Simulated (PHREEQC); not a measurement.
PHREEQC input (ion-association model, wateq4f.dat):

```
SOLUTION 1
  temp 60
  units mmol/kgw
  pH 7 charge
  C(4) 31
  K 31
  F 17
  Na 17
END
```

Output (species under 1e-10 mol/kgw left out):

```
Initial solution 1.

-----------------------------Solution composition------------------------------

	Elements           Molality       Moles

	C(4)              3.100e-02   3.100e-02
	F                 1.700e-02   1.700e-02
	K                 3.100e-02   3.100e-02
	Na                1.700e-02   1.700e-02

----------------------------Description of solution----------------------------

                                       pH  =   7.928      Charge balance
                                       pe  =   4.000
                        Activity of water  =   0.998
                 Ionic strength (mol/kgw)  =   4.782e-02
                       Mass of water (kg)  =   1.000e+00
                 Total alkalinity (eq/kg)  =   3.100e-02
                       Total CO2 (mol/kg)  =   3.100e-02
                       Temperature (°C)  =  60.00
                  Electrical balance (eq)  =   1.305e-16
 Percent error, 100*(Cat-|An|)/(Cat+|An|)  =   0.00
                               Iterations  =   7
                                  Total H  = 1.110423e+02
                                  Total O  = 5.559867e+01

----------------------------Distribution of species----------------------------

                                               Log       Log       Log    mole V
   Species          Molality    Activity  Molality  Activity     Gamma  cm³/mol

   OH-             9.783e-06   7.860e-06    -5.010    -5.105    -0.095     (0)
   H+              1.392e-08   1.179e-08    -7.856    -7.928    -0.072      0.00
   H2O             5.551e+01   9.984e-01     1.744    -0.001     0.000     18.32
C(4)          3.100e-02
   HCO3-           2.971e-02   2.440e-02    -1.527    -1.613    -0.086     (0)
   CO2             5.561e-04   5.622e-04    -3.255    -3.250     0.005     (0)
   CO3-2           3.269e-04   1.486e-04    -3.486    -3.828    -0.342     (0)
   NaCO3-          2.199e-04   1.806e-04    -3.658    -3.743    -0.086     (0)
   NaHCO3          1.825e-04   1.845e-04    -3.739    -3.734     0.005     (0)
F             1.700e-02
   F-              1.690e-02   1.357e-02    -1.772    -1.867    -0.095     (0)
   NaF             1.039e-04   1.050e-04    -3.984    -3.979     0.005     (0)
   HF              4.644e-07   4.695e-07    -6.333    -6.328     0.005     (0)
   HF2-            3.487e-08   2.801e-08    -7.458    -7.553    -0.095     (0)
K             3.100e-02
   K+              3.100e-02   2.495e-02    -1.509    -1.603    -0.094     (0)
Na            1.700e-02
   Na+             1.649e-02   1.344e-02    -1.783    -1.871    -0.089     (0)
   NaCO3-          2.199e-04   1.806e-04    -3.658    -3.743    -0.086     (0)
   NaHCO3          1.825e-04   1.845e-04    -3.739    -3.734     0.005     (0)
   NaF             1.039e-04   1.050e-04    -3.984    -3.979     0.005     (0)

------------------------------Saturation indices-------------------------------

  Phase               SI** log IAP   log K(333 K,   1 atm)

  CO2(g)           -1.47     -3.25   -1.78  CO2
  H2(g)           -23.86    -27.14   -3.29  H2
  H2O(g)           -0.70     -0.00    0.70  H2O
  Nahcolite        -3.22     -3.48   -0.26  NaHCO3
  Natron           -7.48     -7.58   -0.10  Na2CO3:10H2O
  O2(g)           -24.92    -27.99   -3.06  O2
  Thermonatrite    -7.48     -7.57   -0.09  Na2CO3:H2O
  Trona            -8.88    -11.06   -2.18  NaHCO3:Na2CO3:2H2O

**For a gas, SI = log10(fugacity). Fugacity = pressure * phi / 1 atm.
  For ideal gases, phi = 1.
```

No solid was allowed to form. Away from 25 °C the constants follow the database's enthalpies or fits; those with neither stay at their 25 °C values. Rows of some solids may be left out of the saturation table. The pe isn't typed and stays at its default of 4, so the indices of metals, sulfur and redox gases mean little. Solids whose constants lack an enthalpy keep their 25 °C log K in the table.
